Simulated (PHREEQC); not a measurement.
Solution (25 °C): 1.7 mol/kgw NaBr, 0.0083 mol/kgw H3BO3 and 0.00021 mol/kgw H4SiO4. Closed to the air; pH follows from the charge balance.

Model: Pitzer model, pitzer.dat, run in PHREEQC.

```json
[
 {"quantity": "pH", "before": "5.45", "after": "5.04"},
 {"quantity": "B(OH)4- (mol/kgw)", "before": "2.61e-6", "after": "3.48e-6"},
 {"quantity": "B3O3(OH)4- (mol/kgw)", "before": "1.30e-8", "after": "1.78e-8"},
 {"quantity": "SI of Boric_acid,s (B(OH)3)", "before": "-2.19", "after": "-2.05"}
]
```

**Question.** Name the change that produced these shifts.
(A) H4SiO4 from 0.00021 to 0.000189 mol/kgw
(B) H4SiO4 from 0.00021 to 0.000315 mol/kgw
(C) H4SiO4 left out
(D) NaBr replaced by SrBr2 at the same molality
(E) H3BO3 from 0.0083 to 0.00415 mol/kgw

**Answer.** D, NaBr replaced by SrBr2 at the same molality

This is a speciation only: nothing precipitates in the calculation. In brines, pH and single-ion activities rest on the MacInnes convention.
